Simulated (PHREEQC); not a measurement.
Part of a PHREEQC output (ion-association model, phreeqc.dat) (species under 1e-09 mol/kgw left out):

```
Initial solution 1.

-----------------------------Solution composition------------------------------

	Elements           Molality       Moles

	Ca                2.142e-02   2.142e-02
	Cl                4.395e-02   4.395e-02
	Cu(2)             1.677e-03   1.677e-03
	K                 7.019e-05   7.019e-05
	Mg                4.507e-04   4.507e-04
	Na                1.850e-02   1.850e-02
	S(6)              2.501e-02   2.501e-02

----------------------------Description of solution----------------------------

                                       pH  =   3.070
                                       pe  =   9.700
    Specific Conductance (µS/cm,  25°C)  = 7096
                        Density (g/cm³)  =   1.00155
                               Volume (L)  =   1.00381
                        Activity of water  =   0.998
                 Ionic strength (mol/kgw)  =   9.812e-02
                       Mass of water (kg)  =   1.000e+00
                 Total alkalinity (eq/kg)  =  -1.737e-03
                       Temperature (°C)  =  25.00
                  Electrical balance (eq)  =  -2.658e-02
 Percent error, 100*(Cat-|An|)/(Cat+|An|)  = -20.40
                               Iterations  =   5
                                  Total H  = 1.110142e+02
                                  Total O  = 5.560627e+01

----------------------------Distribution of species----------------------------

                                               Log       Log       Log    mole V
   Species          Molality    Activity  Molality  Activity     Gamma  cm³/mol

   H+              1.030e-03   8.511e-04    -2.987    -3.070    -0.083      0.00
   H2O             5.551e+01   9.982e-01     1.744    -0.001     0.000     18.07
Ca            2.142e-02
   Ca+2            1.499e-02   5.887e-03    -1.824    -2.230    -0.406    -17.44
   CaSO4           6.390e-03   6.536e-03    -2.195    -2.185     0.010      7.50
   CaHSO4+         4.674e-05   3.657e-05    -4.330    -4.437    -0.107     (0)
Cl            4.395e-02
   Cl-             4.390e-02   3.372e-02    -1.358    -1.472    -0.115     18.34
   CuCl+           5.131e-05   3.954e-05    -4.290    -4.403    -0.113      0.94
   CuCl2           6.999e-07   7.158e-07    -6.155    -6.145     0.010     31.02
Cu(2)         1.677e-03
   Cu+2            1.082e-03   4.357e-04    -2.966    -3.361    -0.395    -25.96
   CuSO4           5.429e-04   5.553e-04    -3.265    -3.255     0.010     13.09
   CuCl+           5.131e-05   3.954e-05    -4.290    -4.403    -0.113      0.94
   CuCl2           6.999e-07   7.158e-07    -6.155    -6.145     0.010     31.02
   CuOH+           6.631e-09   5.110e-09    -8.178    -8.292    -0.113     (0)
K             7.019e-05
   K+              6.733e-05   5.155e-05    -4.172    -4.288    -0.116      9.24
   KSO4-           2.864e-06   2.261e-06    -5.543    -5.646    -0.103     34.37
Mg            4.507e-04
   Mg+2            2.844e-04   1.163e-04    -3.546    -3.935    -0.388    -21.14
   MgSO4           1.664e-04   1.702e-04    -3.779    -3.769     0.010      5.84
Na            1.850e-02
   Na+             1.794e-02   1.410e-02    -1.746    -1.851    -0.104     -1.10
   NaSO4-          5.590e-04   4.413e-04    -3.253    -3.355    -0.103     16.28
S(6)          2.501e-02
   SO4-2           1.664e-02   6.243e-03    -1.779    -2.205    -0.426     15.58
   CaSO4           6.390e-03   6.536e-03    -2.195    -2.185     0.010      7.50
   HSO4-           6.604e-04   5.166e-04    -3.180    -3.287    -0.107     40.53
   NaSO4-          5.590e-04   4.413e-04    -3.253    -3.355    -0.103     16.28
   CuSO4           5.429e-04   5.553e-04    -3.265    -3.255     0.010     13.09
   MgSO4           1.664e-04   1.702e-04    -3.779    -3.769     0.010      5.84
   CaHSO4+         4.674e-05   3.657e-05    -4.330    -4.437    -0.107     (0)
   KSO4-           2.864e-06   2.261e-06    -5.543    -5.646    -0.103     34.37

------------------------------Saturation indices-------------------------------

  Phase               SI** log IAP   log K(298 K,   1 atm)

  Gypsum            0.14     -4.44   -4.58  CaSO4:2H2O
  H2(g)           -25.59    -28.69   -3.10  H2
  H2O(g)           -1.50     -0.00    1.50  H2O
  Halite           -4.89     -3.32    1.57  NaCl
  O2(g)           -32.11    -35.00   -2.89  O2
  Sylvite          -6.66     -5.76    0.90  KCl

**For a gas, SI = log10(fugacity). Fugacity = pressure * phi / 1 atm.
  For ideal gases, phi = 1.
```

Q: What share of the K does its main species hold, and what mean charge does dissolved K carry?

A: K+ holds 96 % of the K; over all its species the charge per K is 0.92.

This is a speciation only: nothing precipitates in the calculation. Examples of supersaturated solids here: Gypsum. Others may be too. Species that the database lacks are ignored. Rows of some solids may be left out of the saturation table.
